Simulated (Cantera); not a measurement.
Input (Python, Cantera) and output of one run.

```python
import numpy as np
import cantera as ct

gas_names = """
    O2 CL2
""".split()
cond_names = """
    Mg(cr) MgCL2(s) MgO(s)
""".split()


# ... load() reads the species with a 1 bar reference pressure and builds the phases ...
species = {s.name: s for s in load("nasa_gas.yaml", gas_names) + load("nasa_condensed.yaml", cond_names)}
T = 900
g = {n: (s.thermo.h(T) - T * s.thermo.s(T)) / (ct.gas_constant * T * np.log(10)) for n, s in species.items()}
valid = cond_names  # the entries whose range holds T


def stable(la, lb):
    # potentials (over RT ln 10) of the two non-metals from log10 p(O2) and log10 p(CL2) in bar
    mu = {}
    mu["O"] = (g["O2"] + la) / 2
    mu["Cl"] = (g["CL2"] + lb) / 2
    cost = {}
    for n in valid:
        c = species[n].composition
        cost[n] = (g[n] - sum(c.get(e, 0) * m for e, m in mu.items())) / c["Mg"]
    return min(cost, key=cost.get)


results = []
for lb in [0, -2.5, -5.1, -7.6, -10.2, -12.7, -15.3, -17.8, -20.4, -22.9, -25.5, -28]:
    row = [stable(la, lb) for la in [-34, -31.6, -29.1, -26.7, -24.3, -21.9, -19.4, -17, -14.6, -12.1, -9.7, -7.3, -4.9, -2.4, 0]]
    results.append(row)
    print(f"{lb:6.1f}  " + " ".join(f"{valid.index(n):x}" for n in row))
print("key: " + ", ".join(f"{i:x} {n}" for i, n in enumerate(valid)))
```

Result:

```
   0.0  1 1 1 1 1 1 1 1 1 1 1 1 1 1 2
  -2.5  1 1 1 1 1 1 1 1 1 1 1 1 2 2 2
  -5.1  1 1 1 1 1 1 1 1 1 1 2 2 2 2 2
  -7.6  1 1 1 1 1 1 1 1 2 2 2 2 2 2 2
 -10.2  1 1 1 1 1 1 2 2 2 2 2 2 2 2 2
 -12.7  1 1 1 1 2 2 2 2 2 2 2 2 2 2 2
 -15.3  1 1 2 2 2 2 2 2 2 2 2 2 2 2 2
 -17.8  2 2 2 2 2 2 2 2 2 2 2 2 2 2 2
 -20.4  2 2 2 2 2 2 2 2 2 2 2 2 2 2 2
 -22.9  2 2 2 2 2 2 2 2 2 2 2 2 2 2 2
 -25.5  2 2 2 2 2 2 2 2 2 2 2 2 2 2 2
 -28.0  2 2 2 2 2 2 2 2 2 2 2 2 2 2 2
key: 0 Mg(cr), 1 MgCL2(s), 2 MgO(s)
```

Standard-state values (1 bar) from the NASA 1993 polynomials, evaluated with Cantera. Not in the tables: oxide halides.
